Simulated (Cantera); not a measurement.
Predominance diagram of Mg at 677 °C against the partial pressures of O2 and F2 (log10, bar). Standard-state values (1 bar) from the NASA 1993 polynomials, evaluated with Cantera. Candidates: Mg(l), MgF2(s), MgO(s). Only these pure phases compete in this equilibrium. Not in the tables: oxide halides.

```
log p(F2) \ log p(O2)
        columns: -17, -15.8, -14.6, -13.4, -12.1, -10.9, -9.7, -8.5, -7.3, -6.1, -4.9, -3.6, -2.4, -1.2, 0
      1  A A A A A A A A A A A A A A A
   -1.5  A A A A A A A A A A A A A A A
     -4  A A A A A A A A A A A A A A A
   -6.5  A A A A A A A A A A A A A A A
     -9  A A A A A A A A A A A A A A A
  -11.5  A A A A A A A A A A A A A A A
    -14  A A A A A A A A A A A A A A A
  -16.5  A A A A A A A A A A A A A A A
    -19  A A A A A A A A A A A A A A A
  -21.5  A A A A A A A A A A A A A A A
    -24  A A A A A A A A A A A A A A A
  -26.5  A A A A A A A A A A A A A B B
    -29  A A A A A A A A B B B B B B B
  -31.5  A A A A B B B B B B B B B B B
    -34  B B B B B B B B B B B B B B B
```

A: MgF2(s); B: MgO(s).
